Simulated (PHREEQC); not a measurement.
PHREEQC input (ion-association model, wateq4f.dat):

```
SOLUTION 1
  temp 20
  units mol/kgw
  pH 7 charge
  S(6) 0.1018
  Ni 0.097
  Cl 0.0023
  Na 0.0023
  Fe(3) 0.0032
END
```

Output (species under 1e-12 mol/kgw left out):

```
Initial solution 1.

-----------------------------Solution composition------------------------------

	Elements           Molality       Moles

	Cl                2.300e-03   2.300e-03
	Fe(3)             3.200e-03   3.200e-03
	Na                2.300e-03   2.300e-03
	Ni                9.700e-02   9.700e-02
	S(6)              1.018e-01   1.018e-01

----------------------------Description of solution----------------------------

                                       pH  =   3.498      Charge balance
                                       pe  =   4.000
                        Activity of water  =   0.997
                 Ionic strength (mol/kgw)  =   2.193e-01
                       Mass of water (kg)  =   1.000e+00
                 Total alkalinity (eq/kg)  =  -6.400e-03
                       Temperature (°C)  =  20.00
                  Electrical balance (eq)  =  -1.815e-11
 Percent error, 100*(Cat-|An|)/(Cat+|An|)  =  -0.00
                               Iterations  =  10
                                  Total H  = 1.110144e+02
                                  Total O  = 5.591441e+01

----------------------------Distribution of species----------------------------

                                               Log       Log       Log    mole V
   Species          Molality    Activity  Molality  Activity     Gamma  cm³/mol

   H+              3.992e-04   3.175e-04    -3.399    -3.498    -0.099      0.00
   OH-             3.041e-11   2.133e-11   -10.517   -10.671    -0.154     (0)
   H2O             5.551e+01   9.973e-01     1.744    -0.001     0.000     18.05
Cl            2.300e-03
   Cl-             2.213e-03   1.564e-03    -2.655    -2.806    -0.151     (0)
   NiCl+           8.544e-05   6.362e-05    -4.068    -4.196    -0.128     (0)
   FeCl+2          1.181e-06   3.437e-07    -5.928    -6.464    -0.536     (0)
   NiCl2           3.434e-07   3.612e-07    -6.464    -6.442     0.022     (0)
   FeCl2+          3.787e-09   2.820e-09    -8.422    -8.550    -0.128     (0)
Fe(3)         3.200e-03
   FeSO4+          1.750e-03   1.286e-03    -2.757    -2.891    -0.134     (0)
   Fe(SO4)2-       5.681e-04   4.231e-04    -3.246    -3.374    -0.128     (0)
   FeOH+2          4.418e-04   1.286e-04    -3.355    -3.891    -0.536     (0)
   Fe(OH)2+        1.486e-04   1.103e-04    -3.828    -3.957    -0.130     (0)
   Fe+3            6.719e-05   8.552e-06    -4.173    -5.068    -0.895     (0)
   Fe2(OH)2+4      6.140e-05   5.490e-07    -4.212    -6.260    -2.049     (0)
   Fe3(OH)4+5      3.212e-05   2.022e-08    -4.493    -7.694    -3.201     (0)
   FeHSO4+2        3.574e-06   1.099e-06    -5.447    -5.959    -0.512     (0)
   FeCl+2          1.181e-06   3.437e-07    -5.928    -6.464    -0.536     (0)
   Fe(OH)3         3.400e-08   3.576e-08    -7.469    -7.447     0.022     (0)
   FeCl2+          3.787e-09   2.820e-09    -8.422    -8.550    -0.128     (0)
Na            2.300e-03
   Na+             2.141e-03   1.586e-03    -2.669    -2.800    -0.130     (0)
   NaSO4-          1.591e-04   1.181e-04    -3.798    -3.928    -0.130     (0)
Ni            9.700e-02
   Ni+2            5.268e-02   1.620e-02    -1.278    -1.790    -0.512     (0)
   NiSO4           4.411e-02   4.639e-02    -1.356    -1.334     0.022     (0)
   Ni(SO4)2-2      1.299e-04   3.993e-05    -3.887    -4.399    -0.512     (0)
   NiCl+           8.544e-05   6.362e-05    -4.068    -4.196    -0.128     (0)
   NiCl2           3.434e-07   3.612e-07    -6.464    -6.442     0.022     (0)
   NiOH+           6.598e-09   4.913e-09    -8.181    -8.309    -0.128     (0)
S(6)          1.018e-01
   SO4-2           5.380e-02   1.534e-02    -1.269    -1.814    -0.545     (0)
   NiSO4           4.411e-02   4.639e-02    -1.356    -1.334     0.022     (0)
   FeSO4+          1.750e-03   1.286e-03    -2.757    -2.891    -0.134     (0)
   HSO4-           5.876e-04   4.256e-04    -3.231    -3.371    -0.140     (0)
   Fe(SO4)2-       5.681e-04   4.231e-04    -3.246    -3.374    -0.128     (0)
   NaSO4-          1.591e-04   1.181e-04    -3.798    -3.928    -0.130     (0)
   Ni(SO4)2-2      1.299e-04   3.993e-05    -3.887    -4.399    -0.512     (0)
   FeHSO4+2        3.574e-06   1.099e-06    -5.447    -5.959    -0.512     (0)

------------------------------Saturation indices-------------------------------

  Phase               SI** log IAP   log K(293 K,   1 atm)

  Bunsenite        -7.54      5.20   12.75  NiO
  Fe(OH)2.7Cl.3     6.57      3.53   -3.04  Fe(OH)2.7Cl0.3
  Fe(OH)3(a)        0.53      5.42    4.89  Fe(OH)3
  Goethite          6.24      5.42   -0.82  FeOOH
  H2(g)           -15.00    -18.12   -3.13  H2
  H2O(g)           -1.64     -0.00    1.64  H2O
  Halite           -7.18     -5.61    1.57  NaCl
  Hematite         14.47     10.85   -3.62  Fe2O3
  Jarosite-Na       4.18     -0.65   -4.83  NaFe3(SO4)2(OH)6
  JarositeH         3.35     -1.35   -4.70  (H3O)Fe3(SO4)2(OH)6
  Maghemite         4.46     10.85    6.39  Fe2O3
  Mirabilite       -6.07     -7.43   -1.35  Na2SO4:10H2O
  Morenosite       -1.22     -3.61   -2.40  NiSO4:7H2O
  Ni(OH)2          -5.22      5.20   10.42  Ni(OH)2
  Ni4(OH)6SO4     -19.99     12.01   32.00  Ni4(OH)6SO4
  O2(g)           -54.92    -57.77   -2.85  O2
  Retgersite       -1.56     -3.61   -2.05  NiSO4:6H2O
  Thenardite       -7.24     -7.41   -0.17  Na2SO4

**For a gas, SI = log10(fugacity). Fugacity = pressure * phi / 1 atm.
  For ideal gases, phi = 1.
```

Precipitation was switched off in this run. The solution is supersaturated, for example in Jarosite-Na, Fe(OH)3(a), so a real one may precipitate; this is no full list. Rows of some solids may be left out of the saturation table. The pe isn't typed and stays at its default of 4, so the indices of metals, sulfur and redox gases mean little.
